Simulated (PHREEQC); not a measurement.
Part of a PHREEQC output (ion-association model, phreeqc.dat) (species under 1e-09 mol/kgw left out):

```
Initial solution 1.

-----------------------------Solution composition------------------------------

	Elements           Molality       Moles

	Cl                2.203e-02   2.203e-02
	Cu(2)             1.100e-02   1.100e-02
	Na                3.200e-05   3.200e-05
	S(6)              5.300e-03   5.300e-03

----------------------------Description of solution----------------------------

                                       pH  =   2.090      Charge balance
                                       pe  =   4.000
    Specific Conductance (µS/cm,  20°C)  = 4957
                        Density (g/cm³)  =   0.99995
                               Volume (L)  =   1.00205
                        Activity of water  =   0.999
                 Ionic strength (mol/kgw)  =   4.091e-02
                       Mass of water (kg)  =   1.000e+00
                 Total alkalinity (eq/kg)  =  -1.060e-02
                       Temperature (°C)  =  20.00
                  Electrical balance (eq)  =   6.633e-11
 Percent error, 100*(Cat-|An|)/(Cat+|An|)  =   0.00
                               Iterations  =   8
                                  Total H  = 1.110230e+02
                                  Total O  = 5.552742e+01

----------------------------Distribution of species----------------------------

                                               Log       Log       Log    mole V
   Species          Molality    Activity  Molality  Activity     Gamma  cm³/mol

   H+              9.422e-03   8.129e-03    -2.026    -2.090    -0.064      0.00
   H2O             5.551e+01   9.992e-01     1.744    -0.000     0.000     18.05
Cl            2.203e-02
   Cl-             2.181e-02   1.807e-02    -1.661    -1.743    -0.082     18.06
   CuCl+           2.205e-04   1.830e-04    -3.657    -3.738    -0.081      2.19
   CuCl2           1.665e-06   1.681e-06    -5.779    -5.775     0.004     24.79
Cu(2)         1.100e-02
   Cu+2            9.474e-03   4.828e-03    -2.023    -2.316    -0.293    -26.14
   CuSO4           1.304e-03   1.316e-03    -2.885    -2.881     0.004     12.42
   CuCl+           2.205e-04   1.830e-04    -3.657    -3.738    -0.081      2.19
   CuCl2           1.665e-06   1.681e-06    -5.779    -5.775     0.004     24.79
   CuOH+           7.149e-09   5.934e-09    -8.146    -8.227    -0.081     (0)
Na            3.200e-05
   Na+             3.179e-05   2.661e-05    -4.498    -4.575    -0.077     -1.52
   NaSO4-          2.125e-07   1.786e-07    -6.673    -6.748    -0.075     15.35
S(6)          5.300e-03
   SO4-2           2.818e-03   1.383e-03    -2.550    -2.859    -0.309     14.41
   CuSO4           1.304e-03   1.316e-03    -2.885    -2.881     0.004     12.42
   HSO4-           1.178e-03   9.825e-04    -2.929    -3.008    -0.079     40.06
   NaSO4-          2.125e-07   1.786e-07    -6.673    -6.748    -0.075     15.35

------------------------------Saturation indices-------------------------------

  Phase               SI** log IAP   log K(293 K,   1 atm)

  H2(g)           -12.22    -15.31   -3.09  H2
  H2O(g)           -1.63     -0.00    1.63  H2O
  Halite           -7.88     -6.32    1.57  NaCl
  O2(g)           -60.55    -63.41   -2.85  O2

**For a gas, SI = log10(fugacity). Fugacity = pressure * phi / 1 atm.
  For ideal gases, phi = 1.
```

Q: What share of the S does its main species hold, and what mean charge does dissolved S carry?

A: SO4-2 holds 53 % of the S; over all its species the charge per S is -1.29.

Precipitation was switched off in this run. Rows of some solids may be left out of the saturation table. The pe isn't typed and stays at its default of 4, so the indices of metals, sulfur and redox gases mean little.
